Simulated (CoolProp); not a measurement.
A simple Rankine cycle with R1234ze(Z): condensing at 329.15 K, boiler at 2.27 MPa, turbine inlet 439 K, turbine efficiency 0.6, pump efficiency 0.7, no recuperator. Each further row changes one setting.

The numbers come from the reference Helmholtz-energy equation of state, Akasaka 2019 in CoolProp.

```
case                             thermal efficiency (%)  net work (kJ/kg)  heat in (kJ/kg)  turbine exit temperature (K)  volume ratio over the turbine
-------------------------------  ----------------------  ----------------  ---------------  ----------------------------  -----------------------------
as stated                                           8.0              21.8              273                         393.8                           5.43
condensing temperature 321.15 K                     8.9              25.2              284                         389.0                           6.82
boiler pressure 1.59 MPa                            6.5              18.6              284                         407.3                           3.58
turbine efficiency 0.5                              6.5              17.8              273                         397.6                           5.50
```
